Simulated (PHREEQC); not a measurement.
Consider water at 35 °C with 0.0054 mol/kgw FeCl3, 4.2e-05 mol/kgw Na2SeO4, 0.0067 mol/kgw NaHCO3 and 0.0006 mol/kgw Na2SO4. Closed to the air; pH follows from the charge balance.

Computed with PHREEQC (ion-association model, wateq4f.dat).

Q: Give the saturation index SI = log(IAP/K) of Goethite (FeOOH), Jarosite-Na (NaFe3(SO4)2(OH)6), Halite (NaCl), Hematite (Fe2O3), before anything precipitates. Which could form?

A: Goethite +7.26; Jarosite-Na +4.15; Halite -5.63; Hematite +16.57. Supersaturated: Goethite, Jarosite-Na, Hematite. (pH 3.44.)
